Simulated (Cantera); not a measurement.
An adiabatic, constant-pressure homogeneous reactor starts with 14.9 % C₂H₄, 17.9 % O₂, 67.2 % N₂, at 1750 K and 10.0 bar.

Computed with Cantera and GRI-Mech 3.0 (53 species, 325 reactions). GRI-Mech 3.0 was tuned for natural gas; its chemistry of ethylene as a main component is partial and can be far from experiment.

**Question.** Predict: time of steepest temperature rise; temperature at 1.00 s; equilibrium temperature; x(O₂) at 1.00 s; x(H₂O₂) at 1.00 s; x(HO₂) at 1.00 s.

**Answer.** time of steepest temperature rise: 1.31 µs
temperature at 1.00 s: 2840 K
equilibrium temperature: 2840 K
x(O₂) at 1.00 s: 2.82e-6 (gas-phase equilibrium 2.82e-6)
x(H₂O₂) at 1.00 s: 2.78e-9 (gas-phase equilibrium 2.78e-9)
x(HO₂) at 1.00 s: 7.67e-9 (gas-phase equilibrium 7.67e-9)
